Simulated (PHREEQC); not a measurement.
PHREEQC input (ion-association model, phreeqc.dat):

```
SOLUTION 1
  temp 80
  units mmol/kgw
  pH 7 charge
END
USE solution 1
INCREMENTAL_REACTIONS true
KINETICS 1
  Quartz
    -formula SiO2
    -m0 3
    -parms 2.6 1
  -steps 625000 625000 625000 625000 625000 625000 625000 625000 625000 625000 625000 625000 625000 625000 625000 625000
  -cvode true
EQUILIBRIUM_PHASES 1
  O2(g) -0.68 10
SELECTED_OUTPUT 1
  -reset false
  -pH true
  -pe true
  -ionic_strength true
  -water true
  -kinetic_reactants Quartz
  -totals Si
  -molalities H+ H4SiO4 OH- O2 H3SiO4- H2SiO4-2
  -saturation_indices Quartz SiO2(a)
PRINT
  -reset false
END
```

Selected output (columns that matter, 16 of 16 rows; time (s) added in front):

```
time (s)	pH	mu	Si	m_H+	m_H4SiO4	m_OH-	si_Quartz	si_SiO2(a)	k_Quartz	dk_Quartz
625000	6.2812	5.2379e-07	2.7489e-05	5.2379e-07	2.7458e-05	4.9307e-07	-1.2647	-2.2314	3	-2.7489e-05
1.25e+06	6.2695	5.3813e-07	5.3483e-05	5.3813e-07	5.3425e-05	4.7995e-07	-0.9756	-1.9423	2.9999	-2.5994e-05
1.875e+06	6.259	5.5134e-07	7.8064e-05	5.5134e-07	7.7981e-05	4.6846e-07	-0.8114	-1.7781	2.9999	-2.458e-05
2.5e+06	6.2495	5.6356e-07	0.00010131	5.6356e-07	0.0001012	4.5831e-07	-0.6982	-1.6649	2.9999	-2.3244e-05
3.125e+06	6.2409	5.7487e-07	0.00012329	5.7487e-07	0.00012316	4.4931e-07	-0.6129	-1.5796	2.9999	-2.1979e-05
3.75e+06	6.233	5.8536e-07	0.00014407	5.8536e-07	0.00014393	4.4126e-07	-0.5452	-1.5119	2.9999	-2.0784e-05
4.375e+06	6.2258	5.9511e-07	0.00016372	5.9511e-07	0.00016356	4.3403e-07	-0.4897	-1.4564	2.9998	-1.9653e-05
5e+06	6.2193	6.0419e-07	0.00018231	6.0419e-07	0.00018213	4.2752e-07	-0.443	-1.4097	2.9998	-1.8584e-05
5.625e+06	6.2132	6.1266e-07	0.00019988	6.1265e-07	0.00019969	4.2162e-07	-0.403	-1.3697	2.9998	-1.7573e-05
6.25e+06	6.2077	6.2055e-07	0.0002165	6.2055e-07	0.0002163	4.1626e-07	-0.3683	-1.335	2.9998	-1.6618e-05
6.875e+06	6.2025	6.2793e-07	0.00023222	6.2793e-07	0.000232	4.1138e-07	-0.3379	-1.3046	2.9998	-1.5714e-05
7.5e+06	6.1978	6.3482e-07	0.00024708	6.3482e-07	0.00024685	4.0691e-07	-0.3109	-1.2776	2.9998	-1.486e-05
8.125e+06	6.1934	6.4127e-07	0.00026113	6.4127e-07	0.00026089	4.0282e-07	-0.2869	-1.2536	2.9997	-1.4051e-05
8.75e+06	6.1893	6.4732e-07	0.00027441	6.4732e-07	0.00027417	3.9906e-07	-0.2653	-1.232	2.9997	-1.3287e-05
9.375e+06	6.1856	6.5298e-07	0.00028698	6.5298e-07	0.00028672	3.9561e-07	-0.2459	-1.2126	2.9997	-1.2565e-05
1e+07	6.1821	6.5829e-07	0.00029886	6.5829e-07	0.00029859	3.9242e-07	-0.2283	-1.195	2.9997	-1.1881e-05
```

Away from 25 °C the constants follow the database's enthalpies or fits; those with neither stay at their 25 °C values.
